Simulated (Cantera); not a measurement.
Cantera with NASA thermochemical tables; ideal gases at 1 bar, condensed phases pure. Values are per mole of reaction as written; species without (g) are pure solids or liquids, kept so even where they would boil at 1 bar.

Q: Between 398 and 1298 K, where is each reaction favourable under standard conditions?
- 4 O(g) + SF6(g) + 2 K → 6 F(g) + K2SO4

A: 
- 4 O(g) + SF6(g) + 2 K → 6 F(g) + K2SO4: ΔG° is -762 kJ at 398 K and -831 kJ at 1298 K; it stays negative (K > 1). ΔH° is -705 kJ and ΔS° 97 J/K at 1298 K.
